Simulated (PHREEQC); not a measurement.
**Spent oxide etchant**

Make-up at 23 °C: 23 mmol/kgw HF, 0.88 mmol/kgw (NH4)2SiF6, 36 mmol/kgw H3PO4 and 1.9 mmol/kgw H2SO4. It is in equilibrium with CO2 at log p = -3.5 (atm). Otherwise closed; pH follows from the charge balance.

All values are PHREEQC results (ion-association model, phreeqc.dat), not measurements.

Precipitation was switched off in this run.

**Question.** Estimate the pH.

**Answer.** pH 1.83.

**Question.** In which forms is P present?

**Answer.** H3PO4 65 %, H2PO4- 35 % of the P.

SiF6-2 is the database's only silicon fluoride.
